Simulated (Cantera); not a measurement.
A Cantera script and what it prints.

```python
import numpy as np
import cantera as ct

gas_names = [...]  # 151 gases of nasa_gas.yaml made of C, H, N, O, Si
cond_names = """
    C(gr) C6H6(L) C7H8(L) C8H18(L),n-octa H2O(s) H2O(L) Si(cr) Si(L) SiC(b) SiO2(Lqz) SiO2(hqz) SiO2(L)
    Si2N2O(s) Si3N4(a)
""".split()


# ... load() reads the species with a 1 bar reference pressure and builds the phases ...
atoms = {
    'SiC': {'Si': 1, 'C': 1},
    'H2O': {'H': 2, 'O': 1},
    'N2': {'N': 2},
}
top_T = {'C(gr)': 4500, 'SiC(b)': 3050, 'Si2N2O(s)': 2100, 'Si3N4(a)': 2400}  # K; cautious upper limits of use, not melting points


# ... equilibrate(T, P, feed) seeds the gas with the atoms and calls Mixture.equilibrate('TP', solver="vcs", rtol=1e-11, max_steps=5000) ...
results = []
P = 1.2  # Pa
for T in [998, 1073, 1148, 1223, 1298, 1373, 1448, 1523, 1598, 1673, 1748, 1823]:
    for m in [0.022, 0.03, 0.039, 0.052, 0.07, 0.092, 0.12, 0.16, 0.22, 0.29, 0.38, 0.51, 0.67]:
        feed = {'SiC': 1, 'H2O': m, 'N2': 22}  # mol
        mix = equilibrate(T, P, feed)
        results.append((T, P, feed, dict(zip(mix.species_names, mix.species_moles))))

for T, P, feed, n in results:
    print(f"{T:7g} {feed['H2O']:10.4g}  " + (" + ".join(c for c in cond_names if n.get(c, 0) > 1e-12) or "gas only"))
```

Output:

```
    998      0.022  C(gr) + Si2N2O(s) + Si3N4(a)
    998       0.03  C(gr) + Si2N2O(s) + Si3N4(a)
    998      0.039  C(gr) + Si2N2O(s) + Si3N4(a)
    998      0.052  C(gr) + Si2N2O(s) + Si3N4(a)
    998       0.07  C(gr) + Si2N2O(s) + Si3N4(a)
    998      0.092  C(gr) + Si2N2O(s) + Si3N4(a)
    998       0.12  C(gr) + Si2N2O(s) + Si3N4(a)
    998       0.16  C(gr) + Si2N2O(s) + Si3N4(a)
    998       0.22  C(gr) + Si2N2O(s) + Si3N4(a)
    998       0.29  C(gr) + Si2N2O(s) + Si3N4(a)
    998       0.38  C(gr) + Si2N2O(s) + Si3N4(a)
    998       0.51  C(gr) + Si2N2O(s)
    998       0.67  C(gr) + Si2N2O(s)
   1073      0.022  C(gr) + SiC(b) + Si2N2O(s)
   1073       0.03  C(gr) + SiC(b) + Si2N2O(s)
   1073      0.039  C(gr) + SiC(b) + Si2N2O(s)
   1073      0.052  C(gr) + SiC(b) + Si2N2O(s)
   1073       0.07  C(gr) + SiC(b) + Si2N2O(s)
   1073      0.092  C(gr) + SiC(b) + Si2N2O(s)
   1073       0.12  C(gr) + SiC(b) + Si2N2O(s)
   1073       0.16  C(gr) + SiC(b) + Si2N2O(s)
   1073       0.22  C(gr) + SiC(b) + Si2N2O(s)
   1073       0.29  C(gr) + SiC(b) + Si2N2O(s)
   1073       0.38  C(gr) + SiC(b) + Si2N2O(s)
   1073       0.51  C(gr) + Si2N2O(s)
   1073       0.67  C(gr) + Si2N2O(s)
   1148      0.022  SiC(b) + Si2N2O(s)
   1148       0.03  SiC(b) + Si2N2O(s)
   1148      0.039  SiC(b) + Si2N2O(s)
   1148      0.052  C(gr) + SiC(b) + Si2N2O(s)
   1148       0.07  C(gr) + SiC(b) + Si2N2O(s)
   1148      0.092  C(gr) + SiC(b) + Si2N2O(s)
   1148       0.12  C(gr) + SiC(b) + Si2N2O(s)
   1148       0.16  C(gr) + SiC(b) + Si2N2O(s)
   1148       0.22  C(gr) + SiC(b) + Si2N2O(s)
   1148       0.29  C(gr) + SiC(b) + Si2N2O(s)
   1148       0.38  C(gr) + SiC(b) + Si2N2O(s)
   1148       0.51  C(gr) + SiC(b) + Si2N2O(s)
   1148       0.67  C(gr) + Si2N2O(s)
   1223      0.022  SiC(b) + Si2N2O(s)
   1223       0.03  SiC(b) + Si2N2O(s)
   1223      0.039  SiC(b) + Si2N2O(s)
   1223      0.052  SiC(b) + Si2N2O(s)
   1223       0.07  SiC(b) + Si2N2O(s)
   1223      0.092  SiC(b) + Si2N2O(s)
   1223       0.12  SiC(b) + Si2N2O(s)
   1223       0.16  SiC(b) + Si2N2O(s)
   1223       0.22  SiC(b) + Si2N2O(s)
   1223       0.29  SiC(b) + Si2N2O(s)
   1223       0.38  SiC(b) + Si2N2O(s)
   1223       0.51  SiC(b) + Si2N2O(s)
   1223       0.67  SiC(b) + Si2N2O(s)
   1298      0.022  SiC(b) + Si2N2O(s)
   1298       0.03  SiC(b) + Si2N2O(s)
   1298      0.039  SiC(b) + Si2N2O(s)
   1298      0.052  SiC(b) + Si2N2O(s)
   1298       0.07  SiC(b) + Si2N2O(s)
   1298      0.092  SiC(b) + Si2N2O(s)
   1298       0.12  SiC(b) + Si2N2O(s)
   1298       0.16  SiC(b) + Si2N2O(s)
   1298       0.22  SiC(b) + Si2N2O(s)
   1298       0.29  SiC(b) + Si2N2O(s)
   1298       0.38  SiC(b) + Si2N2O(s)
   1298       0.51  SiC(b) + Si2N2O(s)
   1298       0.67  SiC(b) + Si2N2O(s)
   1373      0.022  SiC(b)
   1373       0.03  SiC(b)
   1373      0.039  SiC(b)
   1373      0.052  SiC(b)
   1373       0.07  SiC(b)
   1373      0.092  SiC(b)
   1373       0.12  SiC(b)
   1373       0.16  SiC(b)
   1373       0.22  SiC(b)
   1373       0.29  SiC(b) + Si2N2O(s)
   1373       0.38  SiC(b) + Si2N2O(s)
   1373       0.51  SiC(b) + Si2N2O(s)
   1373       0.67  SiC(b) + Si2N2O(s)
   1448      0.022  SiC(b)
   1448       0.03  SiC(b)
   1448      0.039  SiC(b)
   1448      0.052  SiC(b)
   1448       0.07  SiC(b)
   1448      0.092  SiC(b)
   1448       0.12  SiC(b)
   1448       0.16  SiC(b)
   1448       0.22  SiC(b)
   1448       0.29  SiC(b)
   1448       0.38  SiC(b)
   1448       0.51  SiC(b)
   1448       0.67  SiC(b)
   1523      0.022  SiC(b)
   1523       0.03  SiC(b)
   1523      0.039  SiC(b)
   1523      0.052  SiC(b)
   1523       0.07  SiC(b)
   1523      0.092  SiC(b)
   1523       0.12  SiC(b)
   1523       0.16  SiC(b)
   1523       0.22  SiC(b)
   1523       0.29  SiC(b)
   1523       0.38  SiC(b)
   1523       0.51  SiC(b)
   1523       0.67  SiC(b)
   1598      0.022  SiC(b)
   1598       0.03  SiC(b)
   1598      0.039  SiC(b)
   1598      0.052  SiC(b)
   1598       0.07  SiC(b)
   1598      0.092  SiC(b)
   1598       0.12  SiC(b)
   1598       0.16  SiC(b)
   1598       0.22  SiC(b)
   1598       0.29  SiC(b)
   1598       0.38  SiC(b)
   1598       0.51  SiC(b)
   1598       0.67  SiC(b)
   1673      0.022  SiC(b)
   1673       0.03  SiC(b)
   1673      0.039  SiC(b)
   1673      0.052  SiC(b)
   1673       0.07  SiC(b)
   1673      0.092  SiC(b)
   1673       0.12  SiC(b)
   1673       0.16  SiC(b)
   1673       0.22  SiC(b)
   1673       0.29  SiC(b)
   1673       0.38  SiC(b)
   1673       0.51  SiC(b)
   1673       0.67  SiC(b)
   1748      0.022  C(gr) + SiC(b)
   1748       0.03  C(gr) + SiC(b)
   1748      0.039  C(gr) + SiC(b)
   1748      0.052  SiC(b)
   1748       0.07  SiC(b)
   1748      0.092  SiC(b)
   1748       0.12  SiC(b)
   1748       0.16  SiC(b)
   1748       0.22  SiC(b)
   1748       0.29  SiC(b)
   1748       0.38  SiC(b)
   1748       0.51  SiC(b)
   1748       0.67  SiC(b)
   1823      0.022  C(gr) + SiC(b)
   1823       0.03  C(gr) + SiC(b)
   1823      0.039  C(gr) + SiC(b)
   1823      0.052  C(gr) + SiC(b)
   1823       0.07  C(gr) + SiC(b)
   1823      0.092  C(gr) + SiC(b)
   1823       0.12  C(gr) + SiC(b)
   1823       0.16  C(gr) + SiC(b)
   1823       0.22  SiC(b)
   1823       0.29  SiC(b)
   1823       0.38  SiC(b)
   1823       0.51  SiC(b)
   1823       0.67  SiC(b)
```

Cantera equilibrium calculation (NASA polynomials, part measured and part estimated; ideal gas, pure solids and liquids). N2 is the only nitrogen source here; it is nearly inert below about 1500 K, so the nitride shown seldom forms there in practice. Mutual solubility and eutectic melting of coexisting phases are not modelled.
